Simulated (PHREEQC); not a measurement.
Solution (35 °C): 0.038 mol/kgw Cu(BF4)2, 0.11 mol/kgw HBF4 and 0.0098 mol/kgw NaCl. Closed to the air; pH follows from the charge balance.

Equilibrium calculation in PHREEQC: ion-association model, wateq4f.dat.

Problem. Give the saturation index SI = log(IAP/K) of CuF2:2H2O (CuF2:2H2O), Halite (NaCl), before anything precipitates. Which could form?

Solution. CuF2:2H2O -5.08; Halite -5.93. All of them are undersaturated. (pH 1.08.)

Real BF4- forms and hydrolyses slowly; the run takes it at equilibrium.

A positive SI says that a solid can form, not how fast.
